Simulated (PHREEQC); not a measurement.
PHREEQC input (ion-association model, wateq4f.dat):

```
SOLUTION 1
  temp 40
  units mmol/kgw
  pH 7 charge
  As(5) 2.42
  Na 4.84
  S(6) 0.14
  Cl 0.62
  Ca 0.31
END
```

Output (species under 1e-08 mol/kgw left out):

```
Initial solution 1.

-----------------------------Solution composition------------------------------

	Elements           Molality       Moles

	As(5)             2.420e-03   2.420e-03
	Ca                3.100e-04   3.100e-04
	Cl                6.200e-04   6.200e-04
	Na                4.840e-03   4.840e-03
	S(6)              1.400e-04   1.400e-04

----------------------------Description of solution----------------------------

                                       pH  =   7.885      Charge balance
                                       pe  =   4.000
                        Activity of water  =   1.000
                 Ionic strength (mol/kgw)  =   8.026e-03
                       Mass of water (kg)  =   1.000e+00
                 Total alkalinity (eq/kg)  =   2.140e-03
                       Temperature (°C)  =  40.00
                  Electrical balance (eq)  =  -8.438e-12
 Percent error, 100*(Cat-|An|)/(Cat+|An|)  =  -0.00
                               Iterations  =   5
                                  Total H  = 1.110151e+02
                                  Total O  = 5.551646e+01

----------------------------Distribution of species----------------------------

                                               Log       Log       Log    mole V
   Species          Molality    Activity  Molality  Activity     Gamma  cm³/mol

   OH-             2.423e-06   2.197e-06    -5.616    -5.658    -0.043     (0)
   H+              1.420e-08   1.304e-08    -7.848    -7.885    -0.037      0.00
   H2O             5.551e+01   9.999e-01     1.744    -0.000     0.000     18.16
As(5)         2.420e-03
   HAsO4-2         2.136e-03   1.453e-03    -2.670    -2.838    -0.167     (0)
   H2AsO4-         2.833e-04   2.572e-04    -3.548    -3.590    -0.042     (0)
   AsO4-3          8.440e-07   3.547e-07    -6.074    -6.450    -0.376     (0)
Ca            3.100e-04
   Ca+2            3.056e-04   2.104e-04    -3.515    -3.677    -0.162     (0)
   CaSO4           4.372e-06   4.380e-06    -5.359    -5.358     0.001     (0)
Cl            6.200e-04
   Cl-             6.200e-04   5.623e-04    -3.208    -3.250    -0.042     (0)
Na            4.840e-03
   Na+             4.838e-03   4.398e-03    -2.315    -2.357    -0.041     (0)
   NaSO4-          2.419e-06   2.204e-06    -5.616    -5.657    -0.040     (0)
S(6)          1.400e-04
   SO4-2           1.332e-04   9.134e-05    -3.875    -4.039    -0.164     (0)
   CaSO4           4.372e-06   4.380e-06    -5.359    -5.358     0.001     (0)
   NaSO4-          2.419e-06   2.204e-06    -5.616    -5.657    -0.040     (0)

------------------------------Saturation indices-------------------------------

  Phase               SI** log IAP   log K(313 K,   1 atm)

  As2O5(cr)       -26.19    -18.23    7.96  As2O5
  Ca3(AsO4)2:4w    -5.03    -23.93  -18.91  Ca3(AsO4)2:4H2O
  Gypsum           -3.12     -7.72   -4.60  CaSO4:2H2O
  H2(g)           -23.77    -26.98   -3.21  H2
  H2O(g)           -1.14     -0.00    1.14  H2O
  Halite           -7.22     -5.61    1.61  NaCl
  Mirabilite       -8.31     -8.75   -0.45  Na2SO4:10H2O
  O2(g)           -30.82    -33.81   -2.98  O2
  Portlandite      -9.62     12.09   21.71  Ca(OH)2
  Thenardite       -8.55     -8.75   -0.20  Na2SO4

**For a gas, SI = log10(fugacity). Fugacity = pressure * phi / 1 atm.
  For ideal gases, phi = 1.
```

Precipitation was switched off in this run. Complexes and solids missing from the database can't appear. Constants without temperature data keep their 25 °C values here. The database has no arsenate complexes of Ca. Rows of some solids may be left out of the saturation table. The pe isn't typed and stays at its default of 4, so the indices of metals, sulfur and redox gases mean little. Solids whose constants lack an enthalpy keep their 25 °C log K in the table.
